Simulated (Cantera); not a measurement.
Input (Python, Cantera) and output of one run.

```python
import numpy as np
import cantera as ct

gas_names = [...]  # 148 gases of nasa_gas.yaml made of Al, C, H, N, O
cond_names = """
    AL(cr) AL(L) ALN(s) AL2O3(a) AL2O3(L) C(gr) C6H6(L) C7H8(L) C8H18(L),n-octa H2O(s) H2O(L)
""".split()


# ... load() reads the species with a 1 bar reference pressure and builds the phases ...
atoms = {
    'Al(CH3)3': {'AL': 1, 'C': 3, 'H': 9},
    'N2O': {'N': 2, 'O': 1},
    'H2': {'H': 2},
}
top_T = {'ALN(s)': 2750, 'C(gr)': 4500}  # K; cautious upper limits of use, not melting points


# ... equilibrate(T, P, feed) seeds the gas with the atoms and calls Mixture.equilibrate('TP', solver="vcs", rtol=1e-11, max_steps=5000) ...
results = []
P = 1500  # Pa
for T in [950, 1050, 1150, 1250, 1350, 1450, 1550, 1650, 1750, 1850, 1950, 2050]:
    for m in [2.5, 4.4, 6.4, 8.3, 10, 12, 14, 16]:
        feed = {'Al(CH3)3': 1, 'N2O': m, 'H2': 2.4}  # mol
        mix = equilibrate(T, P, feed)
        results.append((T, P, feed, dict(zip(mix.species_names, mix.species_moles))))

for T, P, feed, n in results:
    print(f"{T:7g} {feed['N2O']:10.4g}  " + (" + ".join(c for c in cond_names if n.get(c, 0) > 1e-12) or "gas only"))
```

It prints:

```
    950        2.5  AL2O3(a) + C(gr)
    950        4.4  AL2O3(a) + C(gr)
    950        6.4  AL2O3(a)
    950        8.3  AL2O3(a)
    950         10  AL2O3(a)
    950         12  AL2O3(a)
    950         14  AL2O3(a)
    950         16  AL2O3(a)
   1050        2.5  AL2O3(a) + C(gr)
   1050        4.4  AL2O3(a) + C(gr)
   1050        6.4  AL2O3(a)
   1050        8.3  AL2O3(a)
   1050         10  AL2O3(a)
   1050         12  AL2O3(a)
   1050         14  AL2O3(a)
   1050         16  AL2O3(a)
   1150        2.5  AL2O3(a) + C(gr)
   1150        4.4  AL2O3(a) + C(gr)
   1150        6.4  AL2O3(a)
   1150        8.3  AL2O3(a)
   1150         10  AL2O3(a)
   1150         12  AL2O3(a)
   1150         14  AL2O3(a)
   1150         16  AL2O3(a)
   1250        2.5  AL2O3(a) + C(gr)
   1250        4.4  AL2O3(a) + C(gr)
   1250        6.4  AL2O3(a)
   1250        8.3  AL2O3(a)
   1250         10  AL2O3(a)
   1250         12  AL2O3(a)
   1250         14  AL2O3(a)
   1250         16  AL2O3(a)
   1350        2.5  AL2O3(a) + C(gr)
   1350        4.4  AL2O3(a) + C(gr)
   1350        6.4  AL2O3(a)
   1350        8.3  AL2O3(a)
   1350         10  AL2O3(a)
   1350         12  AL2O3(a)
   1350         14  AL2O3(a)
   1350         16  AL2O3(a)
   1450        2.5  AL2O3(a) + C(gr)
   1450        4.4  AL2O3(a) + C(gr)
   1450        6.4  AL2O3(a)
   1450        8.3  AL2O3(a)
   1450         10  AL2O3(a)
   1450         12  AL2O3(a)
   1450         14  AL2O3(a)
   1450         16  AL2O3(a)
   1550        2.5  ALN(s) + C(gr)
   1550        4.4  ALN(s) + AL2O3(a)
   1550        6.4  AL2O3(a)
   1550        8.3  AL2O3(a)
   1550         10  AL2O3(a)
   1550         12  AL2O3(a)
   1550         14  AL2O3(a)
   1550         16  AL2O3(a)
   1650        2.5  ALN(s) + C(gr)
   1650        4.4  ALN(s) + AL2O3(a)
   1650        6.4  AL2O3(a)
   1650        8.3  AL2O3(a)
   1650         10  AL2O3(a)
   1650         12  AL2O3(a)
   1650         14  AL2O3(a)
   1650         16  AL2O3(a)
   1750        2.5  ALN(s) + C(gr)
   1750        4.4  ALN(s) + AL2O3(a)
   1750        6.4  AL2O3(a)
   1750        8.3  AL2O3(a)
   1750         10  AL2O3(a)
   1750         12  AL2O3(a)
   1750         14  AL2O3(a)
   1750         16  AL2O3(a)
   1850        2.5  ALN(s) + C(gr)
   1850        4.4  ALN(s) + AL2O3(a)
   1850        6.4  AL2O3(a)
   1850        8.3  AL2O3(a)
   1850         10  AL2O3(a)
   1850         12  AL2O3(a)
   1850         14  AL2O3(a)
   1850         16  AL2O3(a)
   1950        2.5  ALN(s) + C(gr)
   1950        4.4  AL2O3(a)
   1950        6.4  AL2O3(a)
   1950        8.3  AL2O3(a)
   1950         10  AL2O3(a)
   1950         12  AL2O3(a)
   1950         14  AL2O3(a)
   1950         16  AL2O3(a)
   2050        2.5  ALN(s) + C(gr)
   2050        4.4  AL2O3(a)
   2050        6.4  AL2O3(a)
   2050        8.3  AL2O3(a)
   2050         10  AL2O3(a)
   2050         12  AL2O3(a)
   2050         14  AL2O3(a)
   2050         16  AL2O3(a)
```

Equilibrium computed with Cantera from the NASA thermochemical tables; the gas is ideal and each condensed phase is pure. The feed counts by its element totals alone. Mutual solubility and eutectic melting of coexisting phases are not modelled. Condensed phases not in the tables: aluminium oxynitride.
